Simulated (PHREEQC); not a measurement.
Make-up at 80 °C: 0.0013 mol HCl and 0.097 mol Al2(SO4)3 per kg of water. Closed to the air; pH follows from the charge balance.

Equilibrium calculation in PHREEQC: ion-association model, phreeqc.dat.

Problem. Give the saturation index SI = log(IAP/K) of Al(OH)3(a) (Al(OH)3), Gibbsite (Al(OH)3), before anything precipitates. Which could form?

Solution. Al(OH)3(a) -0.88; Gibbsite +1.39. Supersaturated: Gibbsite. (pH 3.27.)

Constants without temperature data keep their 25 °C values here.

A positive SI says that a solid can form, not how fast.
